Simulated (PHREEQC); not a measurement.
PHREEQC input (Pitzer model, pitzer.dat):

```
SOLUTION 1
  temp 25
  units mol/kgw
  pH 7 charge
  K 0.093
END
```

Output:

```
Initial solution 1.

-----------------------------Solution composition------------------------------

	Elements           Molality       Moles

	K                 9.300e-02   9.300e-02

----------------------------Description of solution----------------------------

                                       pH  =  12.869      Charge balance
                                       pe  =   4.000
    Specific Conductance (µS/cm,  25°C)  = 21156
                        Density (g/cm³)  =   1.00174
                               Volume (L)  =   1.00348
                        Activity of water  =   0.997
                 Ionic strength (mol/kgw)  =   9.300e-02
                       Mass of water (kg)  =   1.000e+00
                 Total alkalinity (eq/kg)  =   9.300e-02
                       Temperature (°C)  =  25.00
                  Electrical balance (eq)  =  -1.140e-10
 Percent error, 100*(Cat-|An|)/(Cat+|An|)  =  -0.00
                               Iterations  =  13
                         Gamma iterations  =   3
                      Osmotic coefficient  =   0.94088
                         Density of water  =   0.99704
                                  Total H  = 1.111054e+02
                                  Total O  = 5.559922e+01

----------------------------Distribution of species----------------------------

                                                    MacInnes  MacInnes
                                MacInnes       Log       Log       Log    mole V
   Species          Molality    Activity  Molality  Activity     Gamma  cm³/mol

   OH-             9.300e-02   7.464e-02    -1.032    -1.127    -0.095     -3.75
   H+              1.833e-13   1.352e-13   -12.737   -12.869    -0.132      0.00
   H2O             5.551e+01   9.969e-01     1.744    -0.001     0.000     18.07
K             9.300e-02
   K+              9.300e-02   7.308e-02    -1.032    -1.136    -0.105      9.23

------------------------------Saturation indices-------------------------------

  Phase               SI** log IAP   log K(298 K,   1 atm)

  H2O(g)           -1.50     -0.00    1.50  H2O

**For a gas, SI = log10(fugacity). Fugacity = pressure * phi / 1 atm.
  For ideal gases, phi = 1.
```

This is a speciation only: nothing precipitates in the calculation. Rows of some solids may be left out of the saturation table. The pe isn't typed and stays at its default of 4, so the indices of metals, sulfur and redox gases mean little.
